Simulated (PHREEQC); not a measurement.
Predominance of As at 25 °C: total As 1e-06 mol/kgw, in an inert sodium salt; pH is set by adding NaOH or an inert acid, and the ionic strength runs from 0.0010 to 0.14 mol/kgw over the map. No CO2 enters from the air. The second axis is pe, inside the stability field of water, with full redox equilibrium. Only these solids could form: Arsenolite, As_native.  Each point names the form that holds most of the As.

Equilibrium calculation in PHREEQC: ion-association model, wateq4f.dat.

Problem. Which form predominates at each of these points? (1) pH 1, pe 0 (Eh 0.00 V); (2) pH 1, pe 10 (Eh 0.59 V); (3) pH 1, pe 3 (Eh 0.18 V); (4) pH 3, pe 2 (Eh 0.12 V); (5) pH 13, pe -7 (Eh -0.41 V); (6) pH 1, pe 14 (Eh 0.83 V).

Solution. (1) As_native (solid); (2) H3AsO4 (aq); (3) H3AsO3 (aq); (4) H3AsO3 (aq); (5) AsO4-3; (6) H3AsO4 (aq).

Phases and species missing from the database can't appear, and slow reactions may keep a real system off this map.
